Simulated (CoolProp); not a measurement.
A single-stage vapour-compression cycle with the fluid: evaporating at 218.15 K (dew point), condensing at 255.15 K (bubble point), superheat 5 K, subcooling 5 K, compressor efficiency 0.9, no pressure losses. The same conditions are run with several fluids, on thermodynamics alone (safety and materials aside).

Computed with CoolProp (reference Helmholtz-energy equation of state of each fluid (R1123: Akasaka 2020; CH3F (R41): Lemmon 2006; ammonia: Gao 2020; propane: Lemmon 2009; ethylene: Smukala 2000; isobutane: Bücker 2006)).

```csv
fluid,cooling COP,pressure ratio,discharge temperature (K),refrigerating effect (kJ/kg),volumetric capacity (kJ/m³)
R1123,4.63,4.45,281.9,182,1160
CH3F (R41),4.44,3.84,311.7,389,2440
ammonia,4.43,6.90,364.1,1300,363
propane,4.76,4.75,280.5,373,501
ethylene,4.08,2.96,292.9,311,4910
isobutane,4.82,6.26,274.0,340,135
```
